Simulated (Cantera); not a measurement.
Input (Python, Cantera) and output of one run.

```python
import numpy as np
import cantera as ct

gas_names = """
    C CN CO CO2 C2 CCN CNC C2N2 C2O C3 C3O2 C4 C4N2 C5 N NCO NO NO2 NO3 N2 N2O O O2 O3 Si SiC SiC2 SiN
    SiO SiO2 Si2 Si2C Si2N Si3
""".split()
cond_names = """
    C(gr) Si(cr) Si(L) SiC(b) SiO2(Lqz) SiO2(hqz) SiO2(L) Si2N2O(s) Si3N4(a)
""".split()


# ... load() reads the species with a 1 bar reference pressure and builds the phases ...
atoms = {
    'SiC': {'Si': 1, 'C': 1},
    'CO2': {'C': 1, 'O': 2},
    'N2': {'N': 2},
}
top_T = {'C(gr)': 4500, 'SiC(b)': 3050, 'Si2N2O(s)': 2100, 'Si3N4(a)': 2400}  # K; cautious upper limits of use, not melting points


# ... equilibrate(T, P, feed) seeds the gas with the atoms and calls Mixture.equilibrate('TP', solver="vcs", rtol=1e-11, max_steps=5000) ...
results = []
P = 66  # Pa
for T in [1200, 1250, 1300, 1350, 1400, 1450, 1500, 1550, 1600, 1650, 1700, 1750]:
    for m in [16, 25, 38, 59, 92, 140, 220, 340, 520]:
        feed = {'SiC': 1, 'CO2': 0.018, 'N2': m}  # mol
        mix = equilibrate(T, P, feed)
        results.append((T, P, feed, dict(zip(mix.species_names, mix.species_moles))))

for T, P, feed, n in results:
    print(f"{T:7g} {feed['N2']:10.4g}  " + (" + ".join(c for c in cond_names if n.get(c, 0) > 1e-12) or "gas only"))
```

Output:

```
   1200         16  C(gr) + Si2N2O(s) + Si3N4(a)
   1200         25  C(gr) + Si2N2O(s) + Si3N4(a)
   1200         38  C(gr) + Si2N2O(s) + Si3N4(a)
   1200         59  C(gr) + Si2N2O(s) + Si3N4(a)
   1200         92  C(gr) + Si2N2O(s) + Si3N4(a)
   1200        140  C(gr) + Si2N2O(s) + Si3N4(a)
   1200        220  C(gr) + Si2N2O(s) + Si3N4(a)
   1200        340  C(gr) + Si2N2O(s) + Si3N4(a)
   1200        520  C(gr) + Si2N2O(s) + Si3N4(a)
   1250         16  C(gr) + SiC(b) + Si2N2O(s)
   1250         25  C(gr) + SiC(b) + Si2N2O(s)
   1250         38  C(gr) + SiC(b) + Si2N2O(s)
   1250         59  C(gr) + SiC(b) + Si2N2O(s)
   1250         92  C(gr) + SiC(b) + Si2N2O(s)
   1250        140  C(gr) + SiC(b) + Si2N2O(s)
   1250        220  C(gr) + SiC(b) + Si2N2O(s)
   1250        340  SiC(b) + Si2N2O(s)
   1250        520  SiC(b) + Si2N2O(s)
   1300         16  C(gr) + SiC(b) + Si2N2O(s)
   1300         25  SiC(b) + Si2N2O(s)
   1300         38  SiC(b) + Si2N2O(s)
   1300         59  SiC(b) + Si2N2O(s)
   1300         92  SiC(b) + Si2N2O(s)
   1300        140  SiC(b) + Si2N2O(s)
   1300        220  SiC(b) + Si2N2O(s)
   1300        340  SiC(b) + Si2N2O(s)
   1300        520  SiC(b) + Si3N4(a)
   1350         16  SiC(b) + Si2N2O(s)
   1350         25  SiC(b) + Si2N2O(s)
   1350         38  SiC(b) + Si2N2O(s)
   1350         59  SiC(b) + Si2N2O(s)
   1350         92  SiC(b) + Si2N2O(s)
   1350        140  SiC(b) + Si2N2O(s)
   1350        220  SiC(b) + Si2N2O(s)
   1350        340  SiC(b) + Si3N4(a)
   1350        520  SiC(b) + Si3N4(a)
   1400         16  SiC(b) + Si2N2O(s)
   1400         25  SiC(b) + Si2N2O(s)
   1400         38  SiC(b) + Si2N2O(s)
   1400         59  SiC(b) + Si2N2O(s)
   1400         92  SiC(b) + Si2N2O(s)
   1400        140  SiC(b) + Si2N2O(s)
   1400        220  SiC(b) + Si3N4(a)
   1400        340  SiC(b) + Si3N4(a)
   1400        520  SiC(b) + Si3N4(a)
   1450         16  SiC(b) + Si2N2O(s)
   1450         25  SiC(b) + Si2N2O(s)
   1450         38  SiC(b) + Si2N2O(s)
   1450         59  SiC(b) + Si2N2O(s)
   1450         92  SiC(b)
   1450        140  SiC(b)
   1450        220  SiC(b)
   1450        340  SiC(b)
   1450        520  SiC(b)
   1500         16  SiC(b)
   1500         25  SiC(b)
   1500         38  SiC(b)
   1500         59  SiC(b)
   1500         92  SiC(b)
   1500        140  SiC(b)
   1500        220  SiC(b)
   1500        340  SiC(b)
   1500        520  SiC(b)
   1550         16  SiC(b)
   1550         25  SiC(b)
   1550         38  SiC(b)
   1550         59  SiC(b)
   1550         92  SiC(b)
   1550        140  SiC(b)
   1550        220  SiC(b)
   1550        340  SiC(b)
   1550        520  SiC(b)
   1600         16  SiC(b)
   1600         25  SiC(b)
   1600         38  SiC(b)
   1600         59  SiC(b)
   1600         92  SiC(b)
   1600        140  SiC(b)
   1600        220  SiC(b)
   1600        340  SiC(b)
   1600        520  SiC(b)
   1650         16  SiC(b)
   1650         25  SiC(b)
   1650         38  SiC(b)
   1650         59  SiC(b)
   1650         92  SiC(b)
   1650        140  SiC(b)
   1650        220  SiC(b)
   1650        340  SiC(b)
   1650        520  SiC(b)
   1700         16  SiC(b)
   1700         25  SiC(b)
   1700         38  SiC(b)
   1700         59  SiC(b)
   1700         92  SiC(b)
   1700        140  SiC(b)
   1700        220  SiC(b)
   1700        340  SiC(b)
   1700        520  SiC(b)
   1750         16  SiC(b)
   1750         25  SiC(b)
   1750         38  SiC(b)
   1750         59  SiC(b)
   1750         92  SiC(b)
   1750        140  SiC(b)
   1750        220  SiC(b)
   1750        340  SiC(b)
   1750        520  C(gr) + SiC(b)
```

These are equilibrium values from Cantera (NASA tables, ideal gas, pure condensed phases), not measurements of a reactor. N2 is the only nitrogen source here; it is nearly inert below about 1500 K, so the nitride shown seldom forms there in practice. Mutual solubility and eutectic melting of coexisting phases are not modelled.
